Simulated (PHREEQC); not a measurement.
Part of a PHREEQC output (ion-association model, phreeqc.dat) (species under 1e-09 mol/kgw left out):

```
Initial solution 1.

-----------------------------Solution composition------------------------------

	Elements           Molality       Moles

	F                 1.830e-02   1.830e-02
	Na                1.400e-02   1.400e-02
	Si                1.300e-06   1.300e-06

----------------------------Description of solution----------------------------

                                       pH  =   3.716      Charge balance
                                       pe  =   4.000
    Specific Conductance (µS/cm,  30°C)  = 1574
                        Density (g/cm³)  =   0.99629
                               Volume (L)  =   1.00440
                        Activity of water  =   0.999
                 Ionic strength (mol/kgw)  =   1.413e-02
                       Mass of water (kg)  =   1.000e+00
                 Total alkalinity (eq/kg)  =  -4.300e-03
                       Temperature (°C)  =  30.00
                  Electrical balance (eq)  =  -1.309e-16
 Percent error, 100*(Cat-|An|)/(Cat+|An|)  =  -0.00
                               Iterations  =  15
                                  Total H  = 1.110167e+02
                                  Total O  = 5.550622e+01

----------------------------Distribution of species----------------------------

                                               Log       Log       Log    mole V
   Species          Molality    Activity  Molality  Activity     Gamma  cm³/mol

   H+              2.133e-04   1.922e-04    -3.671    -3.716    -0.045      0.00
   H2O             5.551e+01   9.995e-01     1.744    -0.000     0.000     18.09
F             1.830e-02
   F-              1.391e-02   1.229e-02    -1.857    -1.910    -0.054     -1.20
   HF              3.868e-03   3.880e-03    -2.413    -2.411     0.001     12.71
   HF2-            2.140e-04   1.896e-04    -3.670    -3.722    -0.052     22.34
   NaF             8.709e-05   8.737e-05    -4.060    -4.059     0.001      7.44
   SiF6-2          1.300e-06   8.115e-07    -5.886    -6.091    -0.205     43.17
Na            1.400e-02
   Na+             1.391e-02   1.236e-02    -1.857    -1.908    -0.052     -1.11
   NaF             8.709e-05   8.737e-05    -4.060    -4.059     0.001      7.44
Si            1.300e-06
   SiF6-2          1.300e-06   8.115e-07    -5.886    -6.091    -0.205     43.17

------------------------------Saturation indices-------------------------------

  Phase               SI** log IAP   log K(303 K,   1 atm)

  Chalcedony       -6.25     -9.75   -3.49  SiO2
  H2(g)           -15.49    -18.60   -3.11  H2
  H2O(g)           -1.38     -0.00    1.38  H2O
  O2(g)           -50.66    -53.59   -2.93  O2
  Quartz           -5.84     -9.75   -3.91  SiO2
  SiO2(a)          -7.08     -9.75   -2.67  SiO2

**For a gas, SI = log10(fugacity). Fugacity = pressure * phi / 1 atm.
  For ideal gases, phi = 1.
```

**Question.** What share of the F does its main species hold, and what mean charge does dissolved F carry?

**Answer.** F- holds 76 % of the F; over all its species the charge per F is -0.77.

No solid was allowed to form. SiF6-2 is the database's only silicon fluoride. Rows of some solids may be left out of the saturation table. The pe isn't typed and stays at its default of 4, so the indices of metals, sulfur and redox gases mean little.
